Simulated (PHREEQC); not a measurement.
A made-up water analysis in mg/kgw, 25 °C, pH 3.09, pe 8:

```csv
constituent,mg/kgw
Na,319
K,19.3
Ca,779
Mg,70
Cl,637
S(6) as SO4,2080
Pb,80
Ba,2.75
```

Valence states are taken as typed.

All values are PHREEQC results (ion-association model, phreeqc.dat), not measurements.

This is a speciation only: nothing precipitates in the calculation.

Q: Predict the ionic strength, density.

A: ionic strength 0.0759 mol/kgw; density 1.001 g/cm³.

Q: In which forms is Mg present?

A: Mg+2 64 %, MgSO4 36 % of the Mg.

The solution is supersaturated, for example in Barite, Anglesite, so a real one may precipitate; this is no full list.
